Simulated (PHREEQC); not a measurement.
Predominance of Mn at 25 °C: total Mn 3e-05 mol/kgw, S(6) 0.0021, in an inert sodium salt; pH is set by adding NaOH or an inert acid, and the ionic strength runs from 0.0095 to 0.54 mol/kgw over the map. No CO2 enters from the air. The second axis is log10 of total C(4) in mol/kgw; Mn is present as Mn(2), closed to oxygen. Solids allowed: Rhodochrosite, Pyrochroite. Others were left out.  Each point names the form that holds most of the Mn.

The numbers come from PHREEQC with the ion-association model, wateq4f.dat.

```
log total C(4) | pH from 4 to 13 in steps of 0.56
    -1 | a  a  a  a  d  b  b  b  b  b  b  b  b  b  b  c  c
 -1.42 | a  a  a  a  a  b  b  b  b  b  b  b  b  b  b  c  c
 -1.83 | a  a  a  a  a  b  b  b  b  b  b  b  b  b  b  c  c
 -2.25 | a  a  a  a  a  b  b  b  b  b  b  b  b  b  c  c  c
 -2.67 | a  a  a  a  a  a  b  b  b  b  b  b  b  b  c  c  c
 -3.08 | a  a  a  a  a  a  a  b  b  b  b  b  b  b  c  c  c
  -3.5 | a  a  a  a  a  a  a  b  b  b  b  b  b  c  c  c  c
 -3.92 | a  a  a  a  a  a  a  a  b  b  b  b  b  c  c  c  c
 -4.33 | a  a  a  a  a  a  a  a  a  b  b  b  b  c  c  c  c
 -4.75 | a  a  a  a  a  a  a  a  a  a  a  b  c  c  c  c  c
 -5.17 | a  a  a  a  a  a  a  a  a  a  a  c  c  c  c  c  c
 -5.58 | a  a  a  a  a  a  a  a  a  a  a  c  c  c  c  c  c
    -6 | a  a  a  a  a  a  a  a  a  a  a  c  c  c  c  c  c
```

Key: a = Mn+2, b = Rhodochrosite (solid), c = Pyrochroite (solid), d = MnHCO3+.

Phases and species missing from the database can't appear, and slow reactions may keep a real system off this map.
